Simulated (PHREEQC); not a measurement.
Part of a PHREEQC output (ion-association model, wateq4f.dat) (species under 1e-09 mol/kgw left out):

```
Initial solution 1.

-----------------------------Solution composition------------------------------

	Elements           Molality       Moles

	B                 2.600e-03   2.600e-03
	C(4)              3.052e-02   3.052e-02  Equilibrium with CO2(g)
	Cs                4.000e-02   4.000e-02

----------------------------Description of solution----------------------------

                                       pH  =   9.602      Charge balance
                                       pe  =   4.000
                        Activity of water  =   0.999
                 Ionic strength (mol/kgw)  =   4.751e-02
                       Mass of water (kg)  =   1.000e+00
                 Total alkalinity (eq/kg)  =   4.000e-02
                       Total CO2 (mol/kg)  =   3.052e-02
                       Temperature (°C)  =  25.00
                  Electrical balance (eq)  =  -3.498e-15
 Percent error, 100*(Cat-|An|)/(Cat+|An|)  =  -0.00
                               Iterations  =   7
                                  Total H  = 1.110414e+02
                                  Total O  = 5.560562e+01

----------------------------Distribution of species----------------------------

                                               Log       Log       Log    mole V
   Species          Molality    Activity  Molality  Activity     Gamma  cm³/mol

   OH-             4.907e-05   3.999e-05    -4.309    -4.398    -0.089     (0)
   H2O             5.551e+01   9.988e-01     1.744    -0.001     0.000     18.07
B             2.600e-03
   H2BO3-          1.932e-03   1.555e-03    -2.714    -2.808    -0.094     (0)
   H3BO3           6.682e-04   6.756e-04    -3.175    -3.170     0.005     (0)
C(4)          3.052e-02
   HCO3-           2.300e-02   1.913e-02    -1.638    -1.718    -0.080     (0)
   CO3-2           7.507e-03   3.588e-03    -2.125    -2.445    -0.321     (0)
   CO2             1.065e-05   1.077e-05    -4.973    -4.968     0.005     (0)
Cs            4.000e-02
   Cs+             4.000e-02   3.297e-02    -1.398    -1.482    -0.084     (0)

------------------------------Saturation indices-------------------------------

  Phase               SI** log IAP   log K(298 K,   1 atm)

  CO2(g)           -3.50     -4.97   -1.47  CO2
  H2(g)           -27.20    -30.35   -3.15  H2
  H2O(g)           -1.51     -0.00    1.51  H2O
  O2(g)           -28.78    -31.67   -2.89  O2

**For a gas, SI = log10(fugacity). Fugacity = pressure * phi / 1 atm.
  For ideal gases, phi = 1.
```

Task: What share of the B does its main species hold, and what mean charge does dissolved B carry?

Result: H2BO3- holds 74 % of the B; over all its species the charge per B is -0.74.

No solid was allowed to form. Rows of some solids may be left out of the saturation table. The pe isn't typed and stays at its default of 4, so the indices of metals, sulfur and redox gases mean little.
